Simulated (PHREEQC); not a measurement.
# Copper plating or etch bath: an equilibrium model

Make-up at 85 °C: 0.0015 mol CuSO4, 0.037 mol H2SO4 and 0.3 mol NaCl per kg of water. Closed to the air; pH follows from the charge balance.

Equilibrium calculation in PHREEQC: ion-association model, wateq4f.dat.

Question: Give the saturation index SI = log(IAP/K) of Mirabilite (Na2SO4:10H2O), Halite (NaCl), Chalcanthite (CuSO4:5H2O), before anything precipitates. Which could form?

Answer: Mirabilite -5.55; Halite -3.11; Chalcanthite -4.45. All of them are undersaturated. (pH 1.47.)

Away from 25 °C the constants follow the database's enthalpies or fits; those with neither stay at their 25 °C values.
